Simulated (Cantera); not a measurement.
A Cantera script and what it prints.

```python
import numpy as np
import cantera as ct

gas_names = """
    O TiO
""".split()
cond_names = """
    TiO2(ru) TiO2(L) TiO(a) TiO(b) TiO(L)
""".split()


def load(file, names, dense=False):
    # The tables refer to 1 bar. Condensed volumes are neglected.
    table = {s.name: s for s in ct.Species.list_from_file(file)}
    out = []
    for n in names:
        d = dict(table[n].input_data)
        d["thermo"] = dict(d["thermo"], **{"reference-pressure": 1e5})
        if dense:
            d["equation-of-state"] = {"model": "constant-volume", "density": "1e6 g/cm^3"}
        out.append(ct.Species.from_dict(d))
    return out


species = {s.name: s for s in load("nasa_gas.yaml", gas_names) + load("nasa_condensed.yaml", cond_names)}
# Each term lists the table entries of one substance; the one whose range holds T is used.
reactions = {
    'TiO2 = O(g) + TiO(g)':
        [(-1, ['TiO2(ru)', 'TiO2(L)']), (1, ['O']), (1, ['TiO'])],
    'TiO2 = O(g) + TiO':
        [(-1, ['TiO2(ru)', 'TiO2(L)']), (1, ['O']), (1, ['TiO(a)', 'TiO(b)', 'TiO(L)'])],
}


def pick(names, T):
    return next(species[n] for n in names if species[n].thermo.min_temp <= T <= species[n].thermo.max_temp)


results = []
for label, terms in reactions.items():
    print(label)
    print("     T/K   dH/kJ  dS/(J/K)   dG/kJ   log10 K")
    for T in [300, 1200, 1250, 1300, 1350, 1400, 1450]:
        used = [(nu, pick(names, T)) for nu, names in terms]
        dH = sum(nu * s.thermo.h(T) for nu, s in used) / 1e6
        dS = sum(nu * s.thermo.s(T) for nu, s in used) / 1e3
        dG = dH - T * dS / 1e3
        logK = -dG * 1e6 / (ct.gas_constant * T * np.log(10))
        results.append((label, T, dH, dS, dG, logK, [s.name for _, s in used]))
        print(f"{T:8g} {dH:8.1f} {dS:8.1f} {dG:8.1f} {logK:8.2f}")
```

Result:

```
TiO2 = O(g) + TiO(g)
     T/K   dH/kJ  dS/(J/K)   dG/kJ   log10 K
     300   1248.3    344.2   1145.1  -199.37
    1200   1236.6    328.3    842.6   -36.68
    1250   1235.7    327.6    826.2   -34.52
    1300   1234.8    326.9    809.8   -32.54
    1350   1233.9    326.3    793.5   -30.70
    1400   1233.1    325.6    777.2   -29.00
    1450   1232.2    325.0    760.9   -27.41
TiO2 = O(g) + TiO
     T/K   dH/kJ  dS/(J/K)   dG/kJ   log10 K
     300    651.3    145.6    607.6  -105.79
    1200    654.8    150.8    473.9   -20.63
    1250    655.2    151.1    466.3   -19.49
    1300    659.9    154.8    458.7   -18.43
    1350    660.3    155.1    450.9   -17.45
    1400    660.8    155.5    443.1   -16.53
    1450    661.4    155.9    435.4   -15.68
```

Standard-state values (1 bar) from the NASA 1993 polynomials, evaluated with Cantera. TiO: taken at fixed stoichiometry. Condensed species are held in their standard states even where they would react or evaporate.
